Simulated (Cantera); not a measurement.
A Cantera script and its output.

```python
import numpy as np
import cantera as ct

gas = ct.Solution("gri30.yaml")


def delay(T, t_max=10):
    gas.TPX = T, 500000, {'C2H4': 1, 'O2': 2.5, 'N2': 9.4}
    reactor = ct.IdealGasReactor(gas, clone=False)
    net = ct.ReactorNet([reactor])
    net.rtol, net.atol = 1e-8, 1e-16
    while net.time < t_max:
        t_old, T_old = net.time, reactor.T
        net.step()
        if reactor.T > T + 400:  # ignition: a rise of 400 K
            return t_old + (T + 400 - T_old) / (reactor.T - T_old) * (net.time - t_old)
    return np.nan


taus = []
for T in [1298, 1373, 1448, 1523, 1598, 1673, 1748]:
    taus.append(delay(T))
    print(f"T0 = {T:6g} K   tau = {taus[-1]:.4e} s")
```

Output:

```
T0 =   1298 K   tau = 7.8838e-05 s
T0 =   1373 K   tau = 2.2619e-05 s
T0 =   1448 K   tau = 1.0919e-05 s
T0 =   1523 K   tau = 6.7250e-06 s
T0 =   1598 K   tau = 4.6655e-06 s
T0 =   1673 K   tau = 3.4694e-06 s
T0 =   1748 K   tau = 2.6988e-06 s
```

Cantera simulation using GRI-Mech 3.0 (53 species, 325 reactions); the numbers are that mechanism's predictions, not measurements. GRI-Mech 3.0 was tuned for natural gas; its chemistry of ethylene as a main component is partial and can be far from experiment.
